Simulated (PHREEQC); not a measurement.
0.011 g of hydrous ferric oxide (600 m²/g; 0.2 weak and 0.005 strong sites per Fe, Dzombak-Morel constants, diffuse double layer) in 1 kg of water with 0.1 mol/kgw of an inert sodium salt and 3.1e-06 mol NiCl2 and 2.1e-07 mol NaAsO2, at 25 °C; the pH is set by adding NaOH or the inert anion's acid. The system is closed to oxygen. No CO2 enters from the air. Precipitation was switched off in this run.

The numbers come from PHREEQC with the ion-association model, wateq4f.dat.

```json
[
 {"pH": "3", "Ni sorbed (%)": "0.0", "As sorbed (%)": "11.1", "surface charge σ (C/m²)": "0.363", "surface potential ψ (mV)": "153"},
 {"pH": "3.5", "Ni sorbed (%)": "0.0", "As sorbed (%)": "(withheld)", "surface charge σ (C/m²)": "(withheld)", "surface potential ψ (mV)": "151"},
 {"pH": "4", "Ni sorbed (%)": "0.0", "As sorbed (%)": "46.3", "surface charge σ (C/m²)": "0.320", "surface potential ψ (mV)": "(withheld)"},
 {"pH": "4.5", "Ni sorbed (%)": "0.0", "As sorbed (%)": "62.7", "surface charge σ (C/m²)": "(withheld)", "surface potential ψ (mV)": "138"},
 {"pH": "5", "Ni sorbed (%)": "0.0", "As sorbed (%)": "72.5", "surface charge σ (C/m²)": "0.214", "surface potential ψ (mV)": "126"},
 {"pH": "5.5", "Ni sorbed (%)": "0.1", "As sorbed (%)": "(withheld)", "surface charge σ (C/m²)": "0.158", "surface potential ψ (mV)": "111"},
 {"pH": "6", "Ni sorbed (%)": "0.9", "As sorbed (%)": "80.6", "surface charge σ (C/m²)": "0.111", "surface potential ψ (mV)": "93"},
 {"pH": "6.5", "Ni sorbed (%)": "5.2", "As sorbed (%)": "82.1", "surface charge σ (C/m²)": "(withheld)", "surface potential ψ (mV)": "74"},
 {"pH": "7", "Ni sorbed (%)": "15.8", "As sorbed (%)": "82.7", "surface charge σ (C/m²)": "0.046", "surface potential ψ (mV)": "54"},
 {"pH": "7.5", "Ni sorbed (%)": "31.6", "As sorbed (%)": "82.6", "surface charge σ (C/m²)": "(withheld)", "surface potential ψ (mV)": "33"},
 {"pH": "8", "Ni sorbed (%)": "64.2", "As sorbed (%)": "81.0", "surface charge σ (C/m²)": "0.009", "surface potential ψ (mV)": "13"},
 {"pH": "8.5", "Ni sorbed (%)": "91.1", "As sorbed (%)": "77.0", "surface charge σ (C/m²)": "-0.005", "surface potential ψ (mV)": "(withheld)"},
 {"pH": "9", "Ni sorbed (%)": "98.5", "As sorbed (%)": "68.0", "surface charge σ (C/m²)": "-0.023", "surface potential ψ (mV)": "-30"}
]
```

Q: Complete the blanks.

A: 
- 3.5, As sorbed (%): 26.2
- 3.5, surface charge σ (C/m²): 0.349
- 4, surface potential ψ (mV): 146
- 4.5, surface charge σ (C/m²): 0.272
- 5.5, As sorbed (%): 77.8
- 6.5, surface charge σ (C/m²): 0.074
- 7.5, surface charge σ (C/m²): 0.025
- 8.5, surface potential ψ (mV): -8

The oxide is taken as insoluble; below pH 4 it would dissolve.
